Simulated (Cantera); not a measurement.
Feed: 1 mol CCl4, 0.032 mol HCl, 0.066 mol F2, at 2050 °C and 34.5 Torr.

Equilibrium computed with Cantera from the NASA thermochemical tables; the gas is ideal and each condensed phase is pure. Kinetics and transport are ignored.

| species | before | after |
|---|---|---|
| Cl | 0.963 | 0.966 |
| F | 0.0151 | 0.0248 |
| HF | 0.00701 | 0.00637 |
| Cl2 | 0.00929 | 9.16e-6 |
| CF2 | 0.00453 | 1.19e-5 |
| CF4 | 7.76e-5 | <1e-9 |
| CF3 | 3.38e-5 | <1e-9 |
| C | 2.63e-7 | 0.000269 |
| C2 | 4.94e-8 | 5.05e-5 |
| C3 | 5.54e-7 | 0.000566 |
| C2Cl2 | 3.56e-5 | 3.51e-8 |
| C(graphite), mol | 0.979 | 0.989 |
Gas species are given as mole fractions.

**Question.** What was changed between the two runs?
A) CCl4 replaced by c-C4F8
B) F2 from 0.066 to 0.02 mol
C) temperature from 2050 °C to 2877 °C
D) pressure from 34.5 Torr to 0.0338 Torr

**Answer.** D, pressure from 34.5 Torr to 0.0338 Torr
